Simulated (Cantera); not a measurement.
A Cantera script and its output.

```python
import numpy as np
import cantera as ct

gas = ct.Solution("gri30.yaml")
gas.TPX = 648, 610000, {'C2H6': 1.3, 'O2': 3.65, 'N2': 13.7}
flame = ct.FreeFlame(gas, width=0.011)
flame.set_refine_criteria(ratio=3, slope=0.08, curve=0.16)
flame.transport_model = "mixture-averaged"
flame.solve(loglevel=0, auto=True)
z, T = flame.grid, flame.T
thick = (T[-1] - T[0]) / np.gradient(T, z).max()
show = ['C2H6', 'O2', 'OH', 'CO', 'C2H2', 'NO']
print(f"laminar burning velocity  {flame.velocity[0] * 100:.3f} cm/s")
print(f"burnt temperature         {T[-1]:.1f} K")
print(f"thermal thickness         {thick * 1e3:.4f} mm")
print(f"grid points               {len(z)}")
z0 = z[flame.heat_release_rate.argmax()]
print(f"{'z/mm':>9s}{'T/K':>9s}{'u/(m/s)':>9s}" + "".join(f"{s:>11s}" for s in show))
rows = []
for k in (-3, -2, -1.5, -1, -0.5, -0.25, 0, 0.25, 0.5, 1, 2, 4, 8):
    zz = z0 + k * thick
    rows.append([k * thick, np.interp(zz, z, T), np.interp(zz, z, flame.velocity),
                 *(np.interp(zz, z, flame.X[gas.species_index(s)]) for s in show)])
    print(f"{rows[-1][0] * 1e3:9.3f}{rows[-1][1]:9.1f}{rows[-1][2]:9.3f}" + "".join(f"{x:11.3e}" for x in rows[-1][3:]))
```

It prints:

```
laminar burning velocity  101.588 cm/s
burnt temperature         2401.0 K
thermal thickness         0.0629 mm
grid points               149
     z/mm      T/K  u/(m/s)       C2H6         O2         OH         CO       C2H2         NO
   -0.189    648.6    1.019  6.952e-02  1.951e-01  6.391e-14  2.278e-05  2.854e-07  1.897e-09
   -0.126    652.3    1.029  6.923e-02  1.941e-01  3.114e-12  1.580e-04  2.429e-06  1.363e-08
   -0.094    665.6    1.055  6.869e-02  1.920e-01  7.071e-11  6.672e-04  1.249e-05  6.171e-08
   -0.063    745.9    1.196  6.580e-02  1.829e-01  1.075e-08  3.975e-03  9.936e-05  4.844e-07
   -0.031   1161.1    1.922  4.384e-02  1.387e-01  1.620e-05  2.421e-02  8.425e-04  6.478e-06
   -0.016   1572.4    2.670  1.663e-02  9.278e-02  2.130e-04  4.891e-02  2.022e-03  1.735e-05
    0.000   1954.9    3.383  9.596e-04  4.575e-02  1.550e-03  7.437e-02  3.061e-03  3.479e-05
    0.016   2149.6    3.727  4.865e-06  1.870e-02  4.010e-03  8.103e-02  1.130e-03  6.149e-05
    0.031   2219.0    3.835  2.228e-08  8.154e-03  5.464e-03  7.627e-02  1.581e-04  8.613e-05
    0.063   2271.7    3.905  4.983e-12  2.952e-03  5.640e-03  6.851e-02  2.454e-06  1.098e-04
    0.126   2320.4    3.975  3.879e-17  1.385e-03  4.556e-03  6.514e-02  5.188e-09  1.230e-04
    0.252   2360.5    4.035  9.336e-21  6.314e-04  3.187e-03  6.452e-02  3.535e-12  1.312e-04
    0.504   2386.2    4.073  5.124e-24  2.464e-04  2.042e-03  6.436e-02  2.469e-15  1.374e-04
```

Detailed kinetics in Cantera: GRI-Mech 3.0 (53 species, 325 reactions). Burning velocities carry a grid error of a few per cent, more on coarse grids.
